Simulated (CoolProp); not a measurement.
A single-stage vapour-compression cycle with the fluid: evaporating at 208.15 K (dew point), condensing at 267.15 K (bubble point), superheat 8 K, subcooling 0 K, compressor efficiency 0.65, no pressure losses. The same conditions are run with several fluids, on thermodynamics alone (safety and materials aside).

Computed with CoolProp (reference Helmholtz-energy equation of state of each fluid (R22: Kamei 1995; R507A: Lemmon 2003; CH3F (R41): Lemmon 2006; hydrogen chloride: Thol 2018; CHF3 (R23): Penoncello 2003; ammonia: Gao 2020)). Blends and air are pseudo-pure fits.

```json
[
 {"fluid": "R22", "cooling COP": "1.78", "pressure ratio": "14.6", "discharge temperature (K)": "381.7", "refrigerating effect (kJ/kg)": "188", "volumetric capacity (kJ/m³)": "255"},
 {"fluid": "R507A", "cooling COP": "1.72", "pressure ratio": "13.4", "discharge temperature (K)": "322.5", "refrigerating effect (kJ/kg)": "139", "volumetric capacity (kJ/m³)": "300"},
 {"fluid": "CH3F (R41)", "cooling COP": "1.63", "pressure ratio": "8.61", "discharge temperature (K)": "407.7", "refrigerating effect (kJ/kg)": "346", "volumetric capacity (kJ/m³)": "1390"},
 {"fluid": "hydrogen chloride", "cooling COP": "1.60", "pressure ratio": "7.89", "discharge temperature (K)": "471.0", "refrigerating effect (kJ/kg)": "323", "volumetric capacity (kJ/m³)": "1930"},
 {"fluid": "CHF3 (R23)", "cooling COP": "1.55", "pressure ratio": "8.54", "discharge temperature (K)": "359.1", "refrigerating effect (kJ/kg)": "147", "volumetric capacity (kJ/m³)": "1510"},
 {"fluid": "ammonia", "cooling COP": "1.66", "pressure ratio": "21.9", "discharge temperature (K)": "542.6", "refrigerating effect (kJ/kg)": "1210", "volumetric capacity (kJ/m³)": "180"}
]
```
